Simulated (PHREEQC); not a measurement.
PHREEQC input (ion-association model, phreeqc.dat):

```
SOLUTION 1
  temp 10
  units mmol/kgw
  pH 7 charge
  Cl 5.4
  Ca 2.7
END
```

Output (species under 1e-12 mol/kgw left out):

```
Initial solution 1.

-----------------------------Solution composition------------------------------

	Elements           Molality       Moles

	Ca                2.700e-03   2.700e-03
	Cl                5.400e-03   5.400e-03

----------------------------Description of solution----------------------------

                                       pH  =   7.241      Charge balance
                                       pe  =   4.000
    Specific Conductance (µS/cm,  10°C)  = 456
                        Density (g/cm³)  =   0.99995
                               Volume (L)  =   1.00035
                        Activity of water  =   1.000
                 Ionic strength (mol/kgw)  =   8.100e-03
                       Mass of water (kg)  =   1.000e+00
                 Total alkalinity (eq/kg)  =   6.961e-19
                       Temperature (°C)  =  10.00
                  Electrical balance (eq)  =   3.050e-13
 Percent error, 100*(Cat-|An|)/(Cat+|An|)  =   0.00
                               Iterations  =   4
                                  Total H  = 1.110124e+02
                                  Total O  = 5.550622e+01

----------------------------Distribution of species----------------------------

                                               Log       Log       Log    mole V
   Species          Molality    Activity  Molality  Activity     Gamma  cm³/mol

   H+              6.227e-08   5.739e-08    -7.206    -7.241    -0.035      0.00
   OH-             5.628e-08   5.125e-08    -7.250    -7.290    -0.041     -4.96
   H2O             5.551e+01   9.999e-01     1.744    -0.000     0.000     18.02
Ca            2.700e-03
   Ca+2            2.700e-03   1.890e-03    -2.569    -2.724    -0.155    -18.28
   CaOH+           5.990e-09   5.464e-09    -8.223    -8.262    -0.040     (0)
Cl            5.400e-03
   Cl-             5.400e-03   4.921e-03    -2.268    -2.308    -0.040     17.42

------------------------------Saturation indices-------------------------------

  Phase               SI** log IAP   log K(283 K,   1 atm)

  H2(g)           -22.51    -25.56   -3.05  H2
  H2O(g)           -1.91     -0.00    1.91  H2O
  O2(g)           -43.58    -46.35   -2.77  O2

**For a gas, SI = log10(fugacity). Fugacity = pressure * phi / 1 atm.
  For ideal gases, phi = 1.
```

This is a speciation only: nothing precipitates in the calculation. Constants without temperature data keep their 25 °C values here. Rows of some solids may be left out of the saturation table. The pe isn't typed and stays at its default of 4, so the indices of metals, sulfur and redox gases mean little. Solids whose constants lack an enthalpy keep their 25 °C log K in the table.
